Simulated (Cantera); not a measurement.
A freely propagating, adiabatic, planar premixed flame of C₂H₆ : O₂ : N₂ = 1 : 3.18 : 14.6 (molar parts), unburnt at 398 K and 760 Torr; mixture-averaged transport, grid criteria slope 0.08 and curve 0.16, no radiation.

Model: GRI-Mech 3.0 (53 species, 325 reactions), integrated in Cantera. Burning velocities carry a grid error of a few per cent, more on coarse grids.

Q: How do the results move with these cheaper or finer settings: unity-Lewis-number transport; multicomponent transport; multicomponent+Soret transport; grid criteria slope 0.5, curve 1; grid criteria slope 0.25, curve 0.5; grid criteria slope 0.03, curve 0.06?

A: 
```json
[
 {"setting": "as above", "laminar burning velocity": "47.7 cm/s", "thermal thickness": "0.425 mm", "peak x(CH₃)": "0.00232", "peak x(H₂O₂)": "9.12e-5", "grid points": "143"},
 {"setting": "unity-Lewis-number transport", "laminar burning velocity": "32.9 cm/s", "thermal thickness": "0.546 mm", "peak x(CH₃)": "0.00154", "peak x(H₂O₂)": "8.35e-5", "grid points": "152"},
 {"setting": "multicomponent transport", "laminar burning velocity": "47.8 cm/s", "thermal thickness": "0.430 mm", "peak x(CH₃)": "0.00233", "peak x(H₂O₂)": "9.21e-5", "grid points": "143"},
 {"setting": "multicomponent+Soret transport", "laminar burning velocity": "47.4 cm/s", "thermal thickness": "0.431 mm", "peak x(CH₃)": "0.00230", "peak x(H₂O₂)": "9.92e-5", "grid points": "143"},
 {"setting": "grid criteria slope 0.5, curve 1", "laminar burning velocity": "53.1 cm/s", "thermal thickness": "0.461 mm", "peak x(CH₃)": "0.00229", "peak x(H₂O₂)": "0.000107", "grid points": "38"},
 {"setting": "grid criteria slope 0.25, curve 0.5", "laminar burning velocity": "49.6 cm/s", "thermal thickness": "0.441 mm", "peak x(CH₃)": "0.00230", "peak x(H₂O₂)": "9.72e-5", "grid points": "63"},
 {"setting": "grid criteria slope 0.03, curve 0.06", "laminar burning velocity": "46.8 cm/s", "thermal thickness": "0.424 mm", "peak x(CH₃)": "0.00231", "peak x(H₂O₂)": "9.01e-5", "grid points": "342"}
]
```
The base run took roughly 12 core-seconds.
Unity Lewis numbers drop preferential diffusion, which matters most where H2 and H carry the flame; Soret adds thermal diffusion.
